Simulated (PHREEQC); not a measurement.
Sulfide liquor: speciation

Dissolve 17 mmol/kgw Na2S, 0.093 mmol/kgw NaOH and 0.083 mmol/kgw ZnCl2 at 40 °C. Closed to the air; pH follows from the charge balance.

Computed with PHREEQC (ion-association model, wateq4f.dat).

**Question.** Give the saturation index SI = log(IAP/K) of Sphalerite (ZnS), Zincite(c) (ZnO), ZnS(a) (ZnS), before anything precipitates. Which could form?

**Answer.** Sphalerite +5.78; Zincite(c) -2.37; ZnS(a) +3.38. Supersaturated: Sphalerite, ZnS(a). (pH 11.61.)

With this much S-2 the pH rests on the database's HS-/S-2 constant; if that pK is higher, the solution is more alkaline. Away from 25 °C the constants follow the database's enthalpies or fits; those with neither stay at their 25 °C values. The database's pK near 12.9 for HS-/S-2 is now thought far too low, so its S-2 is overstated.

A positive SI says that a solid can form, not how fast.
